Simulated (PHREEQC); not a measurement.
PHREEQC input (ion-association model, phreeqc.dat):

```
SOLUTION 1
  temp 25
  units mmol/kgw
  pH 7 charge
  F 122
  N(-3) 25
  Si 12
END
```

Output (species under 1e-12 mol/kgw left out):

```
Initial solution 1.

-----------------------------Solution composition------------------------------

	Elements           Molality       Moles

	F                 1.220e-01   1.220e-01
	N(-3)             2.500e-02   2.500e-02
	Si                1.200e-02   1.200e-02

----------------------------Description of solution----------------------------

                                       pH  =   2.266      Charge balance
                                       pe  =   4.000
    Specific Conductance (µS/cm,  25°C)  = 3869
                        Density (g/cm³)  =   0.99869
                               Volume (L)  =   1.00447
                        Activity of water  =   0.998
                 Ionic strength (mol/kgw)  =   4.331e-02
                       Mass of water (kg)  =   1.000e+00
                 Total alkalinity (eq/kg)  =  -9.700e-02
                       Temperature (°C)  =  25.00
                  Electrical balance (eq)  =   2.082e-17
 Percent error, 100*(Cat-|An|)/(Cat+|An|)  =   0.00
                               Iterations  =   9
                                  Total H  = 1.111614e+02
                                  Total O  = 5.550622e+01

----------------------------Distribution of species----------------------------

                                               Log       Log       Log    mole V
   Species          Molality    Activity  Molality  Activity     Gamma  cm³/mol

   H+              6.311e-03   5.425e-03    -2.200    -2.266    -0.066      0.00
   OH-             2.269e-12   1.863e-12   -11.644   -11.730    -0.086     -3.89
   H2O             5.551e+01   9.984e-01     1.744    -0.001     0.000     18.07
F             1.220e-01
   HF              4.168e-02   4.210e-02    -1.380    -1.376     0.004     12.50
   SiF6-2          1.200e-02   5.791e-03    -1.921    -2.237    -0.316     43.24
   F-              6.303e-03   5.175e-03    -2.200    -2.286    -0.086     -1.15
   HF2-            1.008e-03   8.359e-04    -2.997    -3.078    -0.081     22.23
N(-3)         2.500e-02
   NH4+            2.500e-02   2.029e-02    -1.602    -1.693    -0.091     18.10
   NH3             2.110e-09   2.132e-09    -8.676    -8.671     0.004     24.42
Si            1.200e-02
   SiF6-2          1.200e-02   5.791e-03    -1.921    -2.237    -0.316     43.24
   H4SiO4          2.264e-10   2.287e-10    -9.645    -9.641     0.004     52.08

------------------------------Saturation indices-------------------------------

  Phase               SI** log IAP   log K(298 K,   1 atm)

  Chalcedony       -6.09     -9.64   -3.55  SiO2
  H2(g)           -12.58    -15.68   -3.10  H2
  H2O(g)           -1.50     -0.00    1.50  H2O
  NH3(g)          -10.47     -8.67    1.80  NH3
  O2(g)           -58.13    -61.02   -2.89  O2
  Quartz           -5.66     -9.64   -3.98  SiO2
  SiO2(a)          -6.93     -9.64   -2.71  SiO2

**For a gas, SI = log10(fugacity). Fugacity = pressure * phi / 1 atm.
  For ideal gases, phi = 1.
```

This is a speciation only: nothing precipitates in the calculation. Species that the database lacks are ignored. SiF6-2 is the database's only silicon fluoride. Rows of some solids may be left out of the saturation table. The pe isn't typed and stays at its default of 4, so the indices of metals, sulfur and redox gases mean little. The printed conductance leaves out ions that have no diffusion coefficient in the database.
